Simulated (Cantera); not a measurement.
**Premixed flame**

A freely propagating, adiabatic, planar premixed flame of 7.13 % C2H4, 19.5 % O2, 73.4 % N2, equivalence ratio 1.1, unburnt at 375 K and 100.0 Torr; mixture-averaged transport, grid criteria slope 0.08 and curve 0.16, no radiation.

Detailed kinetics in Cantera: GRI-Mech 3.0 (53 species, 325 reactions). GRI-Mech 3.0 was tuned for natural gas; its chemistry of ethylene as a main component is partial and can be far from experiment. Burning velocities carry a grid error of a few per cent, more on coarse grids.

```csv
z (mm),T (K),u (m/s),x C2H4,x O2,x NO,x H2O,x O,x CH2O
-4.89,375,1.50,0.0713,0.195,<1e-8,2.63e-7,<1e-8,<1e-8
-3.26,375,1.50,0.0712,0.194,<1e-8,6.15e-6,<1e-8,7.05e-8
-2.44,376,1.50,0.0711,0.194,<1e-8,5.22e-5,<1e-8,7.96e-7
-1.63,386,1.55,0.0707,0.193,<1e-8,0.000919,2.50e-8,2.22e-5
-0.815,697,2.85,0.0600,0.170,3.74e-7,0.0219,1.27e-5,0.000973
-0.407,1163,4.86,0.0370,0.128,1.57e-6,0.0528,0.000224,0.00151
0,1589,6.78,0.0116,0.0821,4.53e-6,0.0819,0.00122,0.000743
0.407,1825,7.85,0.00145,0.0509,9.59e-6,0.0991,0.00349,0.000221
0.815,1897,8.17,7.89e-5,0.0354,1.44e-5,0.106,0.00623,3.54e-5
1.63,1925,8.25,1.03e-7,0.0252,1.89e-5,0.106,0.00832,2.03e-7
3.26,1946,8.30,<1e-8,0.0210,2.16e-5,0.102,0.00863,<1e-8
6.52,1966,8.37,<1e-8,0.0196,2.50e-5,0.101,0.00838,<1e-8
13.0,1996,8.47,<1e-8,0.0188,3.20e-5,0.102,0.00779,<1e-8
```
x: mole fraction of selected species; z is measured from the peak of heat release.

| Property | Result |
|---|---|
| laminar burning velocity | 150 cm/s |
| thermal thickness | 1.63 mm |
| peak x(O) | 0.00864 |
| peak x(CH2O) | 0.00154 |
| grid points | 165 |
